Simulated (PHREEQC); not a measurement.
Part of a PHREEQC output (ion-association model, wateq4f.dat) (species under 1e-09 mol/kgw left out):

```
Initial solution 1.

-----------------------------Solution composition------------------------------

	Elements           Molality       Moles

	B                 1.700e-03   1.700e-03
	Tma               1.400e-03   1.400e-03

----------------------------Description of solution----------------------------

                                       pH  =   9.848      Charge balance
                                       pe  =   4.000
                        Activity of water  =   1.000
                 Ionic strength (mol/kgw)  =   1.400e-03
                       Mass of water (kg)  =   1.000e+00
                 Total alkalinity (eq/kg)  =   1.400e-03
                       Temperature (°C)  =  20.00
                  Electrical balance (eq)  =  -4.511e-13
 Percent error, 100*(Cat-|An|)/(Cat+|An|)  =  -0.00
                               Iterations  =   6
                                  Total H  = 1.110162e+02
                                  Total O  = 5.551137e+01

----------------------------Distribution of species----------------------------

                                               Log       Log       Log    mole V
   Species          Molality    Activity  Molality  Activity     Gamma  cm³/mol

   OH-             4.991e-05   4.786e-05    -4.302    -4.320    -0.018     (0)
   H2O             5.551e+01   9.999e-01     1.744    -0.000     0.000     18.05
B             1.700e-03
   H2BO3-          1.350e-03   1.294e-03    -2.870    -2.888    -0.018     (0)
   H3BO3           3.499e-04   3.500e-04    -3.456    -3.456     0.000     (0)
Tma           1.400e-03
   Tma+            1.400e-03   1.343e-03    -2.854    -2.872    -0.018     (0)

------------------------------Saturation indices-------------------------------

  Phase               SI** log IAP   log K(293 K,   1 atm)

  H2(g)           -27.70    -30.82   -3.13  H2
  H2O(g)           -1.64     -0.00    1.64  H2O
  O2(g)           -29.52    -32.37   -2.85  O2

**For a gas, SI = log10(fugacity). Fugacity = pressure * phi / 1 atm.
  For ideal gases, phi = 1.
```

Q: What share of the B does its main species hold, and what mean charge does dissolved B carry?

A: H2BO3- holds 79 % of the B; over all its species the charge per B is -0.79.

This is a speciation only: nothing precipitates in the calculation. Species that the database lacks are ignored. (CH3)4N+ isn't in the database: it is added as a free cation with an ion size of 4 Å. Rows of some solids may be left out of the saturation table. The pe isn't typed and stays at its default of 4, so the indices of metals, sulfur and redox gases mean little.
